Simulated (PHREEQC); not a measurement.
Predominance of Fe at 25 °C: total Fe 2e-05 mol/kgw, in an inert sodium salt; pH is set by adding NaOH or an inert acid, and the ionic strength runs from 0.0011 to 0.13 mol/kgw over the map. No CO2 enters from the air. The second axis is log10 of total F in mol/kgw; Fe is present as Fe(3), under 0.21 atm of O2. Solids allowed: Hematite. Others were left out.  Each point names the form that holds most of the Fe.

All values are PHREEQC results (ion-association model, wateq4f.dat), not measurements.

```
log total F | pH from 1 to 9 in steps of 0.67
  -2.6 | C D A A A A A A A A A A A
 -2.93 | C C A A A A A A A A A A A
 -3.27 | C A A A A A A A A A A A A
  -3.6 | C A A A A A A A A A A A A
 -3.93 | B A A A A A A A A A A A A
 -4.27 | B A A A A A A A A A A A A
  -4.6 | B A A A A A A A A A A A A
 -4.93 | B A A A A A A A A A A A A
 -5.27 | B A A A A A A A A A A A A
  -5.6 | B A A A A A A A A A A A A
 -5.93 | B A A A A A A A A A A A A
 -6.27 | B A A A A A A A A A A A A
  -6.6 | B A A A A A A A A A A A A
```

Key: A = Hematite (solid), B = Fe+3, C = FeF+2, D = FeF2+.

Phases and species missing from the database can't appear, and slow reactions may keep a real system off this map. Fluoro complexes past AlF4- and FeF3 are missing from the database.
